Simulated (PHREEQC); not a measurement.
Make-up at 25 °C: 0.18 mol MgSO4, 0.0065 mol Sr(OH)2 and 0.0038 mol CuCl2 per kg of water. Closed to the air; pH follows from the charge balance.

All values are PHREEQC results (ion-association model, wateq4f.dat), not measurements.

No solid was allowed to form.

Task: Predict the pH, ionic strength.

Result: pH 10.61; ionic strength 0.322 mol/kgw.

Task: In which forms is Sr present?

Result: Sr+2 50 %, SrSO4 50 % of the Sr.

Examples of supersaturated solids here: Brucite, Cu(OH)2. Others may be too. The database's constant for dissolved Cu(OH)2 is higher than later reviews accept.
